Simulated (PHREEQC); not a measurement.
Consider water at 83 °C with 0.016 mol/kgw HF, 0.0015 mol/kgw NaHF2, 4.6e-05 mol/kgw H2SiF6 and 0.013 mol/kgw H2SO4. Closed to the air; pH follows from the charge balance.

Model: ion-association model, wateq4f.dat, run in PHREEQC.

**Question.** Give the saturation index SI = log(IAP/K) of Quartz (SiO2), Chalcedony (SiO2), SiO2(a) (SiO2), before anything precipitates. Which could form?

**Answer.** Quartz -1.30; Chalcedony -1.58; SiO2(a) -2.25. All of them are undersaturated. (pH 1.89.)

Constants without temperature data keep their 25 °C values here. SiF6-2 is the database's only silicon fluoride.
